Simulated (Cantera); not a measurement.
Input: 1 mol SiO2, a varied amount of HF, at 75.0 Torr.

These are equilibrium values from Cantera (NASA tables, ideal gas, pure condensed phases), not measurements of a reactor. Candidate condensed phases: H2O, Si, SiO2; 38 gas species. The tables' values for SiF2, SiF3 are old estimates. The tables hold silica as quartz up to 1696 K and as liquid above; real silica turns to tridymite and cristobalite and melts near 1996 K. Rates play no part.

What condenses at these points (T in K, n(HF) in mol): (1275, 1.8); (1275, 7.9); (1325, 7.9); (1075, 7.9)?


| T (K) | n(HF) in mol | condensed phases | Si condensed (%) |
|---|---|---|---|
| 1275 | 1.8 | SiO2 | 82.0 |
| 1275 | 7.9 | SiO2 | 21.2 |
| 1325 | 7.9 | SiO2 | 26.7 |
| 1075 | 7.9 | gas only | 0.0 |
